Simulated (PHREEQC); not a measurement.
Part of a PHREEQC output (ion-association model, phreeqc.dat) (species under 1e-09 mol/kgw left out):

```
Initial solution 1.

-----------------------------Solution composition------------------------------

	Elements           Molality       Moles

	B                 1.000e-03   1.000e-03
	Br                3.700e-04   3.700e-04
	Cu(2)             4.700e-05   4.700e-05
	K                 3.700e-04   3.700e-04
	N(5)              9.400e-05   9.400e-05

----------------------------Description of solution----------------------------

                                       pH  =   5.485      Charge balance
                                       pe  =   4.000
    Specific Conductance (µS/cm,  88°C)  = 184
                        Density (g/cm³)  =   0.96670
                               Volume (L)  =   1.03457
                        Activity of water  =   1.000
                 Ionic strength (mol/kgw)  =   5.101e-04
                       Mass of water (kg)  =   1.000e+00
                 Total alkalinity (eq/kg)  =   1.059e-14
                       Temperature (°C)  =  88.00
                  Electrical balance (eq)  =   1.783e-14
 Percent error, 100*(Cat-|An|)/(Cat+|An|)  =   0.00
                               Iterations  =  10
                                  Total H  = 1.110154e+02
                                  Total O  = 5.550950e+01

----------------------------Distribution of species----------------------------

                                               Log       Log       Log    mole V
   Species          Molality    Activity  Molality  Activity     Gamma  cm³/mol

   H+              3.365e-06   3.271e-06    -5.473    -5.485    -0.012      0.00
   OH-             1.143e-07   1.110e-07    -6.942    -6.955    -0.013     -5.10
   H2O             5.551e+01   1.000e+00     1.744    -0.000     0.000     18.64
B             1.000e-03
   H3BO3           9.995e-04   9.996e-04    -3.000    -3.000     0.000     41.98
   H2BO3-          4.680e-07   4.544e-07    -6.330    -6.343    -0.013     (0)
Br            3.700e-04
   Br-             3.700e-04   3.592e-04    -3.432    -3.445    -0.013     24.40
Cu(2)         4.700e-05
   Cu+2            4.429e-05   3.945e-05    -4.354    -4.404    -0.050    -28.87
   Cu2(OH)2+2      1.252e-06   1.113e-06    -5.902    -5.953    -0.051     (0)
   CuOH+           1.242e-07   1.206e-07    -6.906    -6.919    -0.013     (0)
   Cu(OH)2         7.704e-08   7.705e-08    -7.113    -7.113     0.000     (0)
K             3.700e-04
   K+              3.700e-04   3.593e-04    -3.432    -3.445    -0.013      9.96
N(5)          9.400e-05
   NO3-            9.400e-05   9.126e-05    -4.027    -4.040    -0.013     32.22

------------------------------Saturation indices-------------------------------

  Phase               SI** log IAP   log K(361 K,   1 atm)

  H2(g)           -19.23    -22.35   -3.12  H2
  H2O(g)           -0.20     -0.00    0.20  H2O
  O2(g)           -27.79    -30.90   -3.11  O2

**For a gas, SI = log10(fugacity). Fugacity = pressure * phi / 1 atm.
  For ideal gases, phi = 1.
```

Question: What share of the Cu does its main species hold, and what mean charge does dissolved Cu carry?

Answer: Cu+2 holds 94 % of the Cu; over all its species the charge per Cu is 1.94.

No solid was allowed to form. Species that the database lacks are ignored. Away from 25 °C the constants follow the database's enthalpies or fits; those with neither stay at their 25 °C values. Rows of some solids may be left out of the saturation table. The pe isn't typed and stays at its default of 4, so the indices of metals, sulfur and redox gases mean little. Solids whose constants lack an enthalpy keep their 25 °C log K in the table.
